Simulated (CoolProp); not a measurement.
A single-stage vapour-compression cycle with the fluid: evaporating at 220.15 K (dew point), condensing at 247.15 K (bubble point), superheat 2 K, subcooling 5 K, compressor efficiency 0.85, no pressure losses. The same conditions are run with several fluids, on thermodynamics alone (safety and materials aside).

The numbers come from the reference Helmholtz-energy equation of state of each fluid (propane: Lemmon 2009; C3F8 (R218): Lemmon 2006; nitrous oxide: Lemmon 2006; hydrogen chloride: Thol 2018; 1-butene: Lemmon 2005; hydrogen sulfide: Lemmon 2006) in CoolProp.

```
fluid              cooling COP  pressure ratio  discharge temperature (K)  refrigerating effect (kJ/kg)  volumetric capacity (kJ/m³)
-----------------  -----------  --------------  -------------------------  ----------------------------  ---------------------------
propane                   6.48            3.21                      266.8                           390                          583
C3F8 (R218)               6.29            3.53                      247.1                          91.0                          435
nitrous oxide             6.08            2.60                      286.3                           292                         4370
hydrogen chloride         6.08            2.62                      300.7                           369                         3700
1-butene                  6.53            4.21                      268.7                           391                          125
hydrogen sulfide          6.24            3.05                      304.6                           496                         1360
```

The compression ends wet for: C3F8 (R218).
